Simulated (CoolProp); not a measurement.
A single-stage vapour-compression cycle with the fluid: evaporating at 313.15 K (dew point), condensing at 352.15 K (bubble point), superheat 8 K, subcooling 5 K, compressor efficiency 0.7, no pressure losses. The same conditions are run with several fluids, on thermodynamics alone (safety and materials aside).

Model: reference Helmholtz-energy equation of state of each fluid (isopentane: Lemmon 2006; R114: Platzer 1990; R236EA: Rui 2013; propylene: Lemmon 2013; chloromethane (R40): Thol 2014; 1,2-dichloroethane: Thol 2015), in CoolProp. The equations of Platzer and Polt are older, rougher fits.

Question: Rank isopentane, R114, R236EA, propylene, chloromethane (R40), 1,2-dichloroethane by cooling COP, highest first.

Answer: 1,2-dichloroethane (5.22), isopentane (4.87), chloromethane (R40) (4.76), R114 (4.65), R236EA (4.62), propylene (3.89)

```
fluid                pressure ratio  discharge temperature (K)  refrigerating effect (kJ/kg)  volumetric capacity (kJ/m³)
-------------------  --------------  -------------------------  ----------------------------  ---------------------------
isopentane                     2.95                      355.9                           264                         1140
R114                           2.69                      356.9                          92.1                         2190
R236EA                         2.90                      356.8                           110                         2320
propylene                      2.22                      373.5                           214                         7180
chloromethane (R40)            2.47                      401.8                           305                         5760
1,2-dichloroethane             4.25                      389.7                           309                          238
```
